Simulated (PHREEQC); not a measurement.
Make-up at 25 °C: 0.26 mol/kgw NaH2PO4, 0.0013 mol/kgw CsBr and 0.18 mol/kgw Na2CO3. Closed to the air; pH follows from the charge balance.

Equilibrium calculation in PHREEQC: ion-association model, wateq4f.dat.

No solid was allowed to form.

Problem. Order these Na species by the share of Na that they hold, largest first: NaHPO4-, NaHCO3, Na+.

Solution. Na+ (91 %), NaHPO4- (5.7 %), NaHCO3 (3.0 %)

Problem. Order these C species by the share of C that they hold, largest first: NaCO3-, NaHCO3, HCO3-, CO3-2, CO2.

Solution. HCO3- (80 %), NaHCO3 (10 %), CO2 (9.2 %), NaCO3- (0.32 %), CO3-2 (0.14 %)

The pH is 7.05 and the ionic strength 0.728 mol/kgw. The ionic strength is past about 0.7 mol/kgw, beyond the range of this activity model, so the values are rough. H3PO4, which wateq4f.dat lacks, is added to it with the constant of phreeqc.dat.
